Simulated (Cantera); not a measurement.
Reactions in the system Cl-H-N

Cantera with NASA thermochemical tables; ideal gases at 1 bar, condensed phases pure. Values are per mole of reaction as written; species without (g) are pure solids or liquids, kept so even where they would boil at 1 bar.

Cl2(g) + 2 NH3(g) + H2(g) → 2 NH4Cl

| T (K) | ΔH° (kJ) | ΔS° (J/K) | ΔG° (kJ) | log10 K |
|---|---|---|---|---|
| 398 | -532.1 | -534.7 | -319.3 | 41.91 |
| 448 | -528.6 | -526.4 | -292.8 | 34.14 |
| 498 | -518.8 | -505.1 | -267.3 | 28.03 |
| 548 | -517.0 | -501.7 | -242.1 | 23.08 |
| 598 | -514.9 | -498.0 | -217.1 | 18.96 |
| 648 | -512.4 | -493.9 | -192.3 | 15.50 |
| 698 | -509.4 | -489.6 | -167.7 | 12.55 |
| 748 | -506.1 | -485.0 | -143.3 | 10.01 |
